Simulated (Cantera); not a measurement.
Input: 1 mol CHF3, 1.3 mol H2, at 2323 K and 68.3 Torr.

These are equilibrium values from Cantera (NASA tables, ideal gas, pure condensed phases), not measurements of a reactor. Candidate condensed phases: C, C6H6, C7H8, C8H18; 95 gas species. Kinetics and transport are ignored.

Base state: HF 0.904, H2 0.0848, H 0.0105, C2H2 (acetylene) 0.000411, F 0.000143 (mole fractions); condensed: C(graphite).

Q: What changes in the equilibrium state with this change: pressure from 68.3 Torr to 1.13 Torr?

A: 
```
species             before    after
----------------  --------  -------
HF                   0.904    0.877
H                   0.0105   0.0661
H2                  0.0848   0.0552
C3                 2.80e-7  1.70e-5
F                 0.000143  0.00134
CF                 2.58e-6  2.42e-5
C2H                2.44e-6  1.53e-5
C(graphite), mol     0.997    0.998
```

Q: What changes in the equilibrium state with this change: H2 from 1.3 to 3.4 mol?

A: 
| species | before | after |
|---|---|---|
| HF | 0.904 | 0.549 |
| H2 | 0.0848 | 0.425 |
| H | 0.0105 | 0.0235 |
| C2H2 (acetylene) | 0.000411 | 0.00206 |
| F | 0.000143 | 3.87e-5 |
| C(graphite), mol | 0.997 | 0.977 |

Q: What changes in the equilibrium state with this change: H2 from 1.3 to 8.7 mol?

A: 
| species | before | after |
|---|---|---|
| H2 | 0.0848 | 0.690 |
| HF | 0.904 | 0.276 |
| H | 0.0105 | 0.0300 |
| F | 0.000143 | 1.53e-5 |
| C2H2 (acetylene) | 0.000411 | 0.00334 |
| C(graphite), mol | 0.997 | 0.927 |
